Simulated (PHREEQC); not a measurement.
Predominance of Pb at 25 °C: total Pb 0.001 mol/kgw, in an inert sodium salt; pH is set by adding NaOH or an inert acid, and the ionic strength runs from 0.11 to 0.54 mol/kgw over the map. No CO2 enters from the air. The second axis is log10 of total F in mol/kgw; Pb is present as Pb, under 0.21 atm of O2. Only these solids could form: PbF2, Litharge.  Each point names the form that holds most of the Pb.

The numbers come from PHREEQC with the ion-association model, wateq4f.dat.

```
log total F | pH from 1 to 9 in steps of 0.5
    -1 | a a a a c c c c c c c c c c c c b
  -1.5 | a a a a a a c c c c c c c c b b b
    -2 | a a a a a a a a a a a a a a b b b
  -2.5 | a a a a a a a a a a a a a a b b b
    -3 | a a a a a a a a a a a a a a b b b
  -3.5 | a a a a a a a a a a a a a a b b b
    -4 | a a a a a a a a a a a a a a b b b
  -4.5 | a a a a a a a a a a a a a a b b b
    -5 | a a a a a a a a a a a a a a b b b
  -5.5 | a a a a a a a a a a a a a a b b b
    -6 | a a a a a a a a a a a a a a b b b
  -6.5 | a a a a a a a a a a a a a a b b b
    -7 | a a a a a a a a a a a a a a b b b
```

Key: a = Pb+2, b = Pb3(OH)4+2, c = PbF2 (solid).

Phases and species missing from the database can't appear, and slow reactions may keep a real system off this map.
